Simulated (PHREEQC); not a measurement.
PHREEQC input (ion-association model, wateq4f.dat):

```
SOLUTION 1
  temp 25
  units mol/kgw
  pH 7 charge
  S(-2) 0.1
  Na 0.1
END
```

Output (species under 1e-10 mol/kgw left out):

```
Initial solution 1.

-----------------------------Solution composition------------------------------

	Elements           Molality       Moles

	Na                1.000e-01   1.000e-01
	S(-2)             1.000e-01   1.000e-01

----------------------------Description of solution----------------------------

                                       pH  =   9.619      Charge balance
                                       pe  =   4.000
                        Activity of water  =   0.997
                 Ionic strength (mol/kgw)  =   1.001e-01
                       Mass of water (kg)  =   1.000e+00
                 Total alkalinity (eq/kg)  =   1.000e-01
                       Temperature (°C)  =  25.00
                  Electrical balance (eq)  =  -1.220e-11
 Percent error, 100*(Cat-|An|)/(Cat+|An|)  =  -0.00
                               Iterations  =   8
                                  Total H  = 1.111125e+02
                                  Total O  = 5.550627e+01

----------------------------Distribution of species----------------------------

                                               Log       Log       Log    mole V
   Species          Molality    Activity  Molality  Activity     Gamma  cm³/mol

   OH-             5.450e-05   4.151e-05    -4.264    -4.382    -0.118     (0)
   H+              2.912e-10   2.404e-10    -9.536    -9.619    -0.083      0.00
   H2O             5.551e+01   9.966e-01     1.744    -0.001     0.000     18.07
Na            1.000e-01
   Na+             1.000e-01   7.826e-02    -1.000    -1.106    -0.106     (0)
S(-2)         1.000e-01
   HS-             9.974e-02   7.595e-02    -1.001    -1.119    -0.118     (0)
   H2S             1.560e-04   1.596e-04    -3.807    -3.797     0.010     (0)
   S-2             1.015e-04   3.817e-05    -3.994    -4.418    -0.425     (0)

------------------------------Saturation indices-------------------------------

  Phase               SI** log IAP   log K(298 K,   1 atm)

  H2(g)           -27.24    -30.39   -3.15  H2
  H2O(g)           -1.51     -0.00    1.51  H2O
  H2S(g)           -2.80     -3.80   -1.00  H2S
  O2(g)           -28.71    -31.61   -2.89  O2
  Sulfur           18.61      3.58  -15.03  S

**For a gas, SI = log10(fugacity). Fugacity = pressure * phi / 1 atm.
  For ideal gases, phi = 1.
```

Precipitation was switched off in this run. The polysulfide entries of wateq4f.dat were taken out for this run. Rows of some solids may be left out of the saturation table. The pe isn't typed and stays at its default of 4, so the indices of metals, sulfur and redox gases mean little.
